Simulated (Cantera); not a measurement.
Standard-state values (1 bar) from the NASA 1993 polynomials, evaluated with Cantera. Values are per mole of reaction as written; species without (g) are pure solids or liquids, kept so even where they would boil at 1 bar. VN, VO: taken at fixed stoichiometry.

2 V2O5 + 5 H2(g) = 5 H2O2(g) + 4 V

```json
[
 {"T (K)": "300", "ΔH° (kJ)": "?", "ΔS° (J/K)": "?", "ΔG° (kJ)": "?", "log10 K": "?", "condensed phases": "V2O5(s), V(s)"},
 {"T (K)": "1850", "ΔH° (kJ)": "2164.4", "ΔS° (J/K)": "70.0", "ΔG° (kJ)": "2034.9", "log10 K": "-57.45", "condensed phases": "V2O5(l), V(s)"},
 {"T (K)": "1925", "ΔH° (kJ)": "?", "ΔS° (J/K)": "?", "ΔG° (kJ)": "?", "log10 K": "?", "condensed phases": "V2O5(l), V(s)"},
 {"T (K)": "2000", "ΔH° (kJ)": "?", "ΔS° (J/K)": "?", "ΔG° (kJ)": "?", "log10 K": "?", "condensed phases": "V2O5(l), V(s)"},
 {"T (K)": "2075", "ΔH° (kJ)": "2159.4", "ΔS° (J/K)": "67.4", "ΔG° (kJ)": "2019.5", "log10 K": "-50.84", "condensed phases": "V2O5(l), V(s)"},
 {"T (K)": "2150", "ΔH° (kJ)": "2158.7", "ΔS° (J/K)": "67.1", "ΔG° (kJ)": "2014.5", "log10 K": "-48.94", "condensed phases": "V2O5(l), V(s)"},
 {"T (K)": "2225", "ΔH° (kJ)": "?", "ΔS° (J/K)": "?", "ΔG° (kJ)": "?", "log10 K": "?", "condensed phases": "V2O5(l), V(l)"}
]
```

Problem. Complete the blanks.

Solution. 
- 300, ΔH° (kJ): 2419.5
- 300, ΔS° (J/K): 373.2
- 300, ΔG° (kJ): 2307.5
- 300, log10 K: -401.77
- 1925, ΔH° (kJ): 2162.3
- 1925, ΔS° (J/K): 68.9
- 1925, ΔG° (kJ): 2029.7
- 1925, log10 K: -55.08
- 2000, ΔH° (kJ): 2160.6
- 2000, ΔS° (J/K): 68.0
- 2000, ΔG° (kJ): 2024.6
- 2000, log10 K: -52.88
- 2225, ΔH° (kJ): 2250.0
- 2225, ΔS° (J/K): 108.8
- 2225, ΔG° (kJ): 2008.0
- 2225, log10 K: -47.14
